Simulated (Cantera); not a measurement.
What does this Cantera script print?

```python
import numpy as np
import cantera as ct

gas_names = """
    C CN C2 CCN CNC C2N2 C3 C4 C4N2 C5 N N2 Si SiC SiC2 SiN Si2 Si2C Si2N Si3
""".split()
cond_names = """
    C(gr) Si(cr) Si(L) SiC(b) Si3N4(a)
""".split()


def load(file, names, dense=False):
    # The tables refer to 1 bar. Condensed volumes are neglected.
    table = {s.name: s for s in ct.Species.list_from_file(file)}
    out = []
    for n in names:
        d = dict(table[n].input_data)
        d["thermo"] = dict(d["thermo"], **{"reference-pressure": 1e5})
        if dense:
            d["equation-of-state"] = {"model": "constant-volume", "density": "1e6 g/cm^3"}
        out.append(ct.Species.from_dict(d))
    return out


gas = ct.Solution(thermo="ideal-gas", species=load("nasa_gas.yaml", gas_names))
cond = {s.name: ct.Solution(thermo="fixed-stoichiometry", species=[s], name=s.name)
        for s in load("nasa_condensed.yaml", cond_names, dense=True)}
atoms = {
    'SiC': {'Si': 1, 'C': 1},
    'Si': {'Si': 1},
    'N2': {'N': 2},
}
top_T = {'C(gr)': 4500, 'SiC(b)': 3050, 'Si3N4(a)': 2400}  # K; cautious upper limits of use, not melting points


def equilibrate(T, P, feed):
    n = {}
    for name, mol in feed.items():
        for a, k in atoms[name].items():
            n[a] = n.get(a, 0.0) + k * mol
    gas.TPX = T, P, n
    mass = sum(n.values()) * gas.mean_molecular_weight
    gas.equilibrate("TP")
    valid = [c for c in cond.values() if c.min_temp <= T <= top_T.get(c.name, c.max_temp)]
    mix = ct.Mixture([(gas, mass / gas.mean_molecular_weight)] + [(c, 0.0) for c in valid])
    mix.T, mix.P = T, P
    mix.equilibrate("TP", solver="vcs", rtol=1e-11, max_steps=5000)
    return mix


results = []
P = 10000  # Pa
for T in [2073, 2173, 2273, 2373, 2473, 2573, 2673, 2773, 2873, 2973, 3073]:
    for m in [0.022, 0.028, 0.036, 0.046, 0.059, 0.075, 0.097, 0.12, 0.16, 0.2, 0.26]:
        feed = {'SiC': 1, 'Si': m, 'N2': 0.098}  # mol
        mix = equilibrate(T, P, feed)
        results.append((T, P, feed, dict(zip(mix.species_names, mix.species_moles))))

for T, P, feed, n in results:
    print(f"{T:7g} {feed['Si']:10.4g}  " + (" + ".join(c for c in cond_names if n.get(c, 0) > 1e-12) or "gas only"))
```

Output:

```
   2073      0.022  Si(L) + SiC(b)
   2073      0.028  Si(L) + SiC(b)
   2073      0.036  Si(L) + SiC(b)
   2073      0.046  Si(L) + SiC(b)
   2073      0.059  Si(L) + SiC(b)
   2073      0.075  Si(L) + SiC(b)
   2073      0.097  Si(L) + SiC(b)
   2073       0.12  Si(L) + SiC(b)
   2073       0.16  Si(L) + SiC(b)
   2073        0.2  Si(L) + SiC(b)
   2073       0.26  Si(L) + SiC(b)
   2173      0.022  Si(L) + SiC(b)
   2173      0.028  Si(L) + SiC(b)
   2173      0.036  Si(L) + SiC(b)
   2173      0.046  Si(L) + SiC(b)
   2173      0.059  Si(L) + SiC(b)
   2173      0.075  Si(L) + SiC(b)
   2173      0.097  Si(L) + SiC(b)
   2173       0.12  Si(L) + SiC(b)
   2173       0.16  Si(L) + SiC(b)
   2173        0.2  Si(L) + SiC(b)
   2173       0.26  Si(L) + SiC(b)
   2273      0.022  Si(L) + SiC(b)
   2273      0.028  Si(L) + SiC(b)
   2273      0.036  Si(L) + SiC(b)
   2273      0.046  Si(L) + SiC(b)
   2273      0.059  Si(L) + SiC(b)
   2273      0.075  Si(L) + SiC(b)
   2273      0.097  Si(L) + SiC(b)
   2273       0.12  Si(L) + SiC(b)
   2273       0.16  Si(L) + SiC(b)
   2273        0.2  Si(L) + SiC(b)
   2273       0.26  Si(L) + SiC(b)
   2373      0.022  Si(L) + SiC(b)
   2373      0.028  Si(L) + SiC(b)
   2373      0.036  Si(L) + SiC(b)
   2373      0.046  Si(L) + SiC(b)
   2373      0.059  Si(L) + SiC(b)
   2373      0.075  Si(L) + SiC(b)
   2373      0.097  Si(L) + SiC(b)
   2373       0.12  Si(L) + SiC(b)
   2373       0.16  Si(L) + SiC(b)
   2373        0.2  Si(L) + SiC(b)
   2373       0.26  Si(L) + SiC(b)
   2473      0.022  Si(L) + SiC(b)
   2473      0.028  Si(L) + SiC(b)
   2473      0.036  Si(L) + SiC(b)
   2473      0.046  Si(L) + SiC(b)
   2473      0.059  Si(L) + SiC(b)
   2473      0.075  Si(L) + SiC(b)
   2473      0.097  Si(L) + SiC(b)
   2473       0.12  Si(L) + SiC(b)
   2473       0.16  Si(L) + SiC(b)
   2473        0.2  Si(L) + SiC(b)
   2473       0.26  Si(L) + SiC(b)
   2573      0.022  Si(L) + SiC(b)
   2573      0.028  Si(L) + SiC(b)
   2573      0.036  Si(L) + SiC(b)
   2573      0.046  Si(L) + SiC(b)
   2573      0.059  Si(L) + SiC(b)
   2573      0.075  Si(L) + SiC(b)
   2573      0.097  Si(L) + SiC(b)
   2573       0.12  Si(L) + SiC(b)
   2573       0.16  Si(L) + SiC(b)
   2573        0.2  Si(L) + SiC(b)
   2573       0.26  Si(L) + SiC(b)
   2673      0.022  SiC(b)
   2673      0.028  Si(L) + SiC(b)
   2673      0.036  Si(L) + SiC(b)
   2673      0.046  Si(L) + SiC(b)
   2673      0.059  Si(L) + SiC(b)
   2673      0.075  Si(L) + SiC(b)
   2673      0.097  Si(L) + SiC(b)
   2673       0.12  Si(L) + SiC(b)
   2673       0.16  Si(L) + SiC(b)
   2673        0.2  Si(L) + SiC(b)
   2673       0.26  Si(L) + SiC(b)
   2773      0.022  SiC(b)
   2773      0.028  SiC(b)
   2773      0.036  SiC(b)
   2773      0.046  SiC(b)
   2773      0.059  SiC(b)
   2773      0.075  Si(L) + SiC(b)
   2773      0.097  Si(L) + SiC(b)
   2773       0.12  Si(L) + SiC(b)
   2773       0.16  Si(L) + SiC(b)
   2773        0.2  Si(L) + SiC(b)
   2773       0.26  Si(L) + SiC(b)
   2873      0.022  C(gr) + SiC(b)
   2873      0.028  C(gr) + SiC(b)
   2873      0.036  C(gr) + SiC(b)
   2873      0.046  SiC(b)
   2873      0.059  SiC(b)
   2873      0.075  SiC(b)
   2873      0.097  SiC(b)
   2873       0.12  SiC(b)
   2873       0.16  SiC(b)
   2873        0.2  SiC(b)
   2873       0.26  SiC(b)
   2973      0.022  C(gr)
   2973      0.028  C(gr)
   2973      0.036  C(gr)
   2973      0.046  C(gr)
   2973      0.059  C(gr)
   2973      0.075  C(gr)
   2973      0.097  C(gr)
   2973       0.12  C(gr)
   2973       0.16  C(gr)
   2973        0.2  C(gr)
   2973       0.26  C(gr)
   3073      0.022  C(gr)
   3073      0.028  C(gr)
   3073      0.036  C(gr)
   3073      0.046  C(gr)
   3073      0.059  C(gr)
   3073      0.075  C(gr)
   3073      0.097  gas only
   3073       0.12  gas only
   3073       0.16  gas only
   3073        0.2  gas only
   3073       0.26  gas only
```

Cantera equilibrium calculation (NASA polynomials, part measured and part estimated; ideal gas, pure solids and liquids). Mutual solubility and eutectic melting of coexisting phases are not modelled.
